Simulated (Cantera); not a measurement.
Cantera with NASA thermochemical tables; ideal gases at 1 bar, condensed phases pure. Values are per mole of reaction as written; species without (g) are pure solids or liquids, kept so even where they would boil at 1 bar.

0.5 Si + Cl2(g) → 0.5 SiCl4(g), with ΔH° = -331.4 kJ and ΔS° = -67.0 J/K at 300 K.

Question: How far is the shortcut ΔG° ≈ ΔH°(300 K) − T·ΔS°(300 K) from the full temperature-dependent value at 448, 473, 498, 523, 548, 573 K?

Answer: 
```
T (K)  shortcut (kJ)  full (kJ)  difference (kJ)  difference in log10 K
-----  -------------  ---------  ---------------  ---------------------
448           -301.4     -301.4              0.1                  -0.01
473           -299.7     -299.8              0.1                  -0.01
498           -298.0     -298.1              0.1                  -0.01
523           -296.3     -296.5              0.1                  -0.01
548           -294.7     -294.8              0.1                  -0.01
573           -293.0     -293.2              0.2                  -0.02
```
The shortcut ignores the heat-capacity change of the reaction.
